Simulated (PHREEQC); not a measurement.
PHREEQC input (ion-association model, phreeqc.dat):

```
PHASES
  Fix_H+
    H+ = H+
    -log_k 0
SOLUTION 1
  temp 25
  units mol/kgw
  pH 7 charge
  Cl 0.001
  Na 0.001
END
SELECTED_OUTPUT 1
  -reset false
  -pH true
  -pe true
  -ionic_strength true
  -water true
  -totals Cl Na Si
  -molalities H+ Na+ H4SiO4 Cl- OH- O2 NaOH H3SiO4- H2SiO4-2
  -equilibrium_phases Quartz
PRINT
  -reset false
USE solution 1
EQUILIBRIUM_PHASES 1
  Fix_H+ -2 HCl 10
    -force_equality true
  Quartz 0 0.05
  O2(g) -0.68 10
END
# ... the last block is repeated for the other 20 points of pH, with NaOH or the acid as the point needs
```

Selected output (columns that matter, 16 of 21 rows; pH added in front):

```
pH	mu	Cl	Na	Si	m_H+	m_Na+	m_H4SiO4	m_Cl-	m_OH-	m_H3SiO4-	Quartz
2	0.012021	0.012021	0.001	0.00010424	0.011021	0.001	0.00010424	0.012021	1.1343e-12	1.7249e-12	0.049896
2.4	0.0052706	0.0052706	0.001	0.00010445	0.0042706	0.001	0.00010445	0.0052706	2.7501e-12	4.1868e-12	0.049896
3.2	0.0016585	0.0016585	0.001	0.00010456	0.00065847	0.001	0.00010456	0.0016585	1.679e-11	2.558e-11	0.049895
3.6	0.0012608	0.0012609	0.001	0.00010457	0.00026085	0.001	0.00010457	0.0012609	4.194e-11	6.3899e-11	0.049895
4	0.0011036	0.0011036	0.001	0.00010458	0.00010362	0.001	0.00010458	0.0011036	1.0509e-10	1.6012e-10	0.049895
4.8	0.0010164	0.0010164	0.001	0.00010458	1.6401e-05	0.001	0.00010458	0.0010164	6.6209e-10	1.0088e-09	0.049895
5.2	0.0010065	0.0010065	0.001	0.00010458	6.5282e-06	0.001	0.00010458	0.0010065	1.6628e-09	2.5336e-09	0.049895
5.6	0.0010026	0.0010026	0.001	0.00010459	2.5988e-06	0.001	0.00010458	0.0010026	4.1765e-09	6.3636e-09	0.049895
6.4	0.0010004	0.0010003	0.001	0.00010462	4.1186e-07	0.001	0.00010458	0.0010003	2.6351e-08	4.015e-08	0.049895
6.8	0.0010002	0.001	0.001	0.00010468	1.6396e-07	0.001	0.00010458	0.001	6.619e-08	1.0085e-07	0.049895
7.2	0.0010004	0.001	0.0010004	0.00010484	6.5276e-08	0.0010004	0.00010458	0.001	1.6626e-07	2.5333e-07	0.049895
8	0.0010026	0.001	0.0010026	0.00010618	1.0346e-08	0.0010026	0.00010458	0.001	1.0491e-06	1.5985e-06	0.049894
8.4	0.0010066	0.001	0.0010067	0.0001086	4.119e-09	0.0010067	0.00010458	0.001	2.6354e-06	4.0155e-06	0.049891
8.8	0.0010167	0.001	0.0010167	0.00011467	1.6401e-09	0.0010167	0.00010458	0.001	6.6209e-06	1.0088e-05	0.049885
9.6	0.0011056	0.001	0.0011056	0.00016834	2.6028e-10	0.0011056	0.00010458	0.001	4.1837e-05	6.3745e-05	0.049832
10	0.0012663	0.001	0.0012661	0.00026522	1.0385e-10	0.0012661	0.00010457	0.001	0.00010536	0.00016052	0.049735
```
